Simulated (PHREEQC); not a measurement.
PHREEQC input (ion-association model, wateq4f.dat):

```
SOLUTION 1
  temp 25
  units mmol/kgw
  pH 7 charge
  S(6) 0.87
  Ag 1.74
  F 8.1
  N(5) 0.84
  Cu(2) 0.42
END
```

Output (species under 1e-08 mol/kgw left out):

```
Initial solution 1.

-----------------------------Solution composition------------------------------

	Elements           Molality       Moles

	Ag                1.740e-03   1.740e-03
	Cu(2)             4.200e-04   4.200e-04
	F                 8.100e-03   8.100e-03
	N(5)              8.400e-04   8.400e-04
	S(6)              8.700e-04   8.700e-04

----------------------------Description of solution----------------------------

                                       pH  =   2.712      Charge balance
                                       pe  =   4.000
                        Activity of water  =   1.000
                 Ionic strength (mol/kgw)  =   5.665e-03
                       Mass of water (kg)  =   1.000e+00
                 Total alkalinity (eq/kg)  =  -8.100e-03
                       Temperature (°C)  =  25.00
                  Electrical balance (eq)  =   6.598e-15
 Percent error, 100*(Cat-|An|)/(Cat+|An|)  =   0.00
                               Iterations  =   9
                                  Total H  = 1.110205e+02
                                  Total O  = 5.551222e+01

----------------------------Distribution of species----------------------------

                                               Log       Log       Log    mole V
   Species          Molality    Activity  Molality  Activity     Gamma  cm³/mol

   H+              2.084e-03   1.939e-03    -2.681    -2.712    -0.031      0.00
   H2O             5.551e+01   9.998e-01     1.744    -0.000     0.000     18.07
Ag            1.740e-03
   Ag+             1.715e-03   1.583e-03    -2.766    -2.801    -0.035     (0)
   AgSO4-          1.747e-05   1.613e-05    -4.758    -4.792    -0.035     (0)
   AgF             7.099e-06   7.108e-06    -5.149    -5.148     0.001     (0)
   AgNO3           6.267e-07   6.275e-07    -6.203    -6.202     0.001     (0)
Cu(2)         4.200e-04
   Cu+2            3.795e-04   2.789e-04    -3.421    -3.555    -0.134     (0)
   CuSO4           2.972e-05   2.976e-05    -4.527    -4.526     0.001     (0)
   CuF+            1.078e-05   9.951e-06    -4.967    -5.002    -0.035     (0)
F             8.100e-03
   HF              5.693e-03   5.701e-03    -2.245    -2.244     0.001     (0)
   F-              2.127e-03   1.960e-03    -2.672    -2.708    -0.035     (0)
   H2F2            8.458e-05   8.469e-05    -4.073    -4.072     0.001     (0)
   HF2-            4.652e-05   4.288e-05    -4.332    -4.368    -0.035     (0)
   CuF+            1.078e-05   9.951e-06    -4.967    -5.002    -0.035     (0)
   AgF             7.099e-06   7.108e-06    -5.149    -5.148     0.001     (0)
N(5)          8.400e-04
   NO3-            8.394e-04   7.731e-04    -3.076    -3.112    -0.036     (0)
   AgNO3           6.267e-07   6.275e-07    -6.203    -6.202     0.001     (0)
S(6)          8.700e-04
   SO4-2           7.161e-04   5.225e-04    -3.145    -3.282    -0.137     (0)
   HSO4-           1.067e-04   9.851e-05    -3.972    -4.007    -0.035     (0)
   CuSO4           2.972e-05   2.976e-05    -4.527    -4.526     0.001     (0)
   AgSO4-          1.747e-05   1.613e-05    -4.758    -4.792    -0.035     (0)

------------------------------Saturation indices-------------------------------

  Phase               SI** log IAP   log K(298 K,   1 atm)

  Ag2O            -12.76     -0.18   12.58  Ag2O
  AgF:4H2O         -6.06     -5.51    0.55  AgF:4H2O
  AgMetal           6.71     -6.80  -13.51  Ag
  Antlerite       -11.39     -3.10    8.29  Cu3(OH)4SO4
  Brochantite     -16.57     -1.23   15.34  Cu4(OH)6SO4
  Chalcanthite     -4.20     -6.84   -2.64  CuSO4:5H2O
  Cu(OH)2          -6.77      1.87    8.64  Cu(OH)2
  Cu2(OH)3NO3     -11.32     -2.08    9.24  Cu2(OH)3NO3
  CuF2             -8.35     -8.97   -0.62  CuF2
  CuF2:2H2O        -4.42     -8.97   -4.55  CuF2:2H2O
  CuOCuSO4        -16.50     -4.97   11.53  CuO:CuSO4
  CuSO4            -9.85     -6.84    3.01  CuSO4
  H2(g)           -13.42    -16.57   -3.15  H2
  H2O(g)           -1.51     -0.00    1.51  H2O
  Langite         -18.02     -1.23   16.79  Cu4(OH)6SO4:H2O
  O2(g)           -56.34    -59.23   -2.89  O2
  Tenorite         -5.75      1.87    7.62  CuO

**For a gas, SI = log10(fugacity). Fugacity = pressure * phi / 1 atm.
  For ideal gases, phi = 1.
```

This is a speciation only: nothing precipitates in the calculation. Complexes and solids missing from the database can't appear. Rows of some solids may be left out of the saturation table. The pe isn't typed and stays at its default of 4, so the indices of metals, sulfur and redox gases mean little.
